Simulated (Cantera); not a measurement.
# Premixed flame

A freely propagating, adiabatic, planar premixed flame of 10.4 % CH₃OH, 18.8 % O₂, 70.8 % N₂, unburnt at 500 K and 3.00 bar; mixture-averaged transport, grid criteria slope 0.08 and curve 0.16, no radiation.

Computed with Cantera and GRI-Mech 3.0 (53 species, 325 reactions). GRI-Mech 3.0 was tuned for natural gas; its chemistry of methanol as a main component is partial and can be far from experiment. Burning velocities carry a grid error of a few per cent, more on coarse grids.

```json
[
 {"z (mm)": "-0.459", "T (K)": "500", "u (m/s)": "0.530", "x CH₃OH": "0.104", "x O₂": "0.188", "x CH₂CO": "<1e-8", "x H₂O": "0.000128", "x H₂O₂": "5.04e-7", "x O": "<1e-8"},
 {"z (mm)": "-0.306", "T (K)": "504", "u (m/s)": "0.534", "x CH₃OH": "0.104", "x O₂": "0.187", "x CH₂CO": "<1e-8", "x H₂O": "0.00103", "x H₂O₂": "5.23e-6", "x O": "<1e-8"},
 {"z (mm)": "-0.230", "T (K)": "517", "u (m/s)": "0.550", "x CH₃OH": "0.103", "x O₂": "0.186", "x CH₂CO": "<1e-8", "x H₂O": "0.00400", "x H₂O₂": "2.45e-5", "x O": "<1e-8"},
 {"z (mm)": "-0.153", "T (K)": "592", "u (m/s)": "0.636", "x CH₃OH": "0.0985", "x O₂": "0.179", "x CH₂CO": "2.78e-8", "x H₂O": "0.0177", "x H₂O₂": "0.000139", "x O": "<1e-8"},
 {"z (mm)": "-0.0765", "T (K)": "934", "u (m/s)": "1.03", "x CH₃OH": "0.0727", "x O₂": "0.148", "x CH₂CO": "2.74e-7", "x H₂O": "0.0677", "x H₂O₂": "0.000671", "x O": "<1e-8"},
 {"z (mm)": "-0.0383", "T (K)": "1286", "u (m/s)": "1.45", "x CH₃OH": "0.0395", "x O₂": "0.114", "x CH₂CO": "6.85e-7", "x H₂O": "0.113", "x H₂O₂": "0.000960", "x O": "2.17e-6"},
 {"z (mm)": "0", "T (K)": "1677", "u (m/s)": "1.92", "x CH₃OH": "0.00399", "x O₂": "0.0760", "x CH₂CO": "1.19e-6", "x H₂O": "0.160", "x H₂O₂": "7.16e-5", "x O": "0.000407"},
 {"z (mm)": "0.0383", "T (K)": "1834", "u (m/s)": "2.10", "x CH₃OH": "9.37e-6", "x O₂": "0.0547", "x CH₂CO": "1.34e-7", "x H₂O": "0.177", "x H₂O₂": "1.15e-6", "x O": "0.00233"},
 {"z (mm)": "0.0765", "T (K)": "1916", "u (m/s)": "2.18", "x CH₃OH": "1.34e-8", "x O₂": "0.0458", "x CH₂CO": "<1e-8", "x H₂O": "0.180", "x H₂O₂": "9.11e-7", "x O": "0.00274"},
 {"z (mm)": "0.153", "T (K)": "2017", "u (m/s)": "2.28", "x CH₃OH": "<1e-8", "x O₂": "0.0393", "x CH₂CO": "<1e-8", "x H₂O": "0.184", "x H₂O₂": "6.33e-7", "x O": "0.00219"},
 {"z (mm)": "0.306", "T (K)": "2107", "u (m/s)": "2.37", "x CH₃OH": "<1e-8", "x O₂": "0.0351", "x CH₂CO": "<1e-8", "x H₂O": "0.189", "x H₂O₂": "4.10e-7", "x O": "0.00127"},
 {"z (mm)": "0.612", "T (K)": "2168", "u (m/s)": "2.43", "x CH₃OH": "<1e-8", "x O₂": "0.0325", "x CH₂CO": "<1e-8", "x H₂O": "0.193", "x H₂O₂": "2.74e-7", "x O": "0.000632"},
 {"z (mm)": "1.22", "T (K)": "2196", "u (m/s)": "2.45", "x CH₃OH": "<1e-8", "x O₂": "0.0314", "x CH₂CO": "<1e-8", "x H₂O": "0.195", "x H₂O₂": "2.19e-7", "x O": "0.000359"}
]
```
x: mole fraction of selected species; z is measured from the peak of heat release.

The laminar burning velocity is 52.9 cm/s and the thermal thickness is 0.153 mm. The peak x(CH₂CO) comes out as 1.22e-6, the peak x(H₂O₂) is 0.000970 and the peak x(O) is 0.00276. The grid points comes out as 139.
